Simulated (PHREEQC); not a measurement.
Dissolve 0.13 mol/kgw HCl, 0.00019 mol/kgw Na2SO4 and 1e-05 mol/kgw H4SiO4 at 56 °C. Closed to the air; pH follows from the charge balance.

Equilibrium calculation in PHREEQC: ion-association model, wateq4f.dat.

Task: Give the saturation index SI = log(IAP/K) of Chalcedony (SiO2), Quartz (SiO2), SiO2(a) (SiO2), before anything precipitates. Which could form?

Result: Chalcedony -1.76; Quartz -1.42; SiO2(a) -2.50. All of them are undersaturated. (pH 0.98.)

Constants without temperature data keep their 25 °C values here.
